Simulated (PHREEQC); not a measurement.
Part of a PHREEQC output (ion-association model, phreeqc.dat) (species under 1e-09 mol/kgw left out):

```
Initial solution 1.

-----------------------------Solution composition------------------------------

	Elements           Molality       Moles

	Cl                2.500e-03   2.500e-03
	K                 2.500e-03   2.500e-03
	Na                7.932e-02   7.932e-02
	P                 6.600e-04   6.600e-04
	S(6)              7.800e-02   7.800e-02

----------------------------Description of solution----------------------------

                                       pH  =   1.621      Charge balance
                                       pe  =   4.000
    Specific Conductance (µS/cm,  49°C)  = 26480
                        Density (g/cm³)  =   0.99546
                               Volume (L)  =   1.01425
                        Activity of water  =   0.997
                 Ionic strength (mol/kgw)  =   1.344e-01
                       Mass of water (kg)  =   1.000e+00
                 Total alkalinity (eq/kg)  =  -7.734e-02
                       Temperature (°C)  =  49.00
                  Electrical balance (eq)  =  -3.469e-17
 Percent error, 100*(Cat-|An|)/(Cat+|An|)  =  -0.00
                               Iterations  =  11
                                  Total H  = 1.110911e+02
                                  Total O  = 5.582086e+01

----------------------------Distribution of species----------------------------

                                               Log       Log       Log    mole V
   Species          Molality    Activity  Molality  Activity     Gamma  cm³/mol

   H+              2.967e-02   2.393e-02    -1.528    -1.621    -0.093      0.00
   H2O             5.551e+01   9.968e-01     1.744    -0.001     0.000     18.23
Cl            2.500e-03
   Cl-             2.500e-03   1.839e-03    -2.602    -2.735    -0.133     18.63
K             2.500e-03
   K+              2.301e-03   1.686e-03    -2.638    -2.773    -0.135      9.87
   KSO4-           1.985e-04   1.513e-04    -3.702    -3.820    -0.118     34.73
Na            7.932e-02
   Na+             7.556e-02   5.737e-02    -1.122    -1.241    -0.120     -0.14
   NaSO4-          3.764e-03   2.869e-03    -2.424    -2.542    -0.118     15.70
P             6.600e-04
   H3PO4           5.098e-04   5.258e-04    -3.293    -3.279     0.013     48.38
   H2PO4-          1.502e-04   1.145e-04    -3.823    -3.941    -0.118     33.15
   HPO4-2          1.030e-09   3.364e-10    -8.987    -9.473    -0.486      7.09
S(6)          7.800e-02
   HSO4-           4.716e-02   3.564e-02    -1.326    -1.448    -0.122     41.62
   SO4-2           2.687e-02   8.668e-03    -1.571    -2.062    -0.491     17.63
   NaSO4-          3.764e-03   2.869e-03    -2.424    -2.542    -0.118     15.70
   KSO4-           1.985e-04   1.513e-04    -3.702    -3.820    -0.118     34.73

------------------------------Saturation indices-------------------------------

  Phase               SI** log IAP   log K(322 K,   1 atm)

  H2(g)           -11.35    -14.49   -3.14  H2
  H2O(g)           -0.94     -0.00    0.94  H2O
  Halite           -5.56     -3.98    1.59  NaCl
  O2(g)           -53.21    -56.24   -3.03  O2
  Sylvite          -6.52     -5.51    1.01  KCl

**For a gas, SI = log10(fugacity). Fugacity = pressure * phi / 1 atm.
  For ideal gases, phi = 1.
```

**Question.** What share of the P does its main species hold, and what mean charge does dissolved P carry?

**Answer.** H3PO4 holds 77 % of the P; over all its species the charge per P is -0.23.

This is a speciation only: nothing precipitates in the calculation. Complexes and solids missing from the database can't appear. Constants without temperature data keep their 25 °C values here. Rows of some solids may be left out of the saturation table. The pe isn't typed and stays at its default of 4, so the indices of metals, sulfur and redox gases mean little. Solids whose constants lack an enthalpy keep their 25 °C log K in the table.
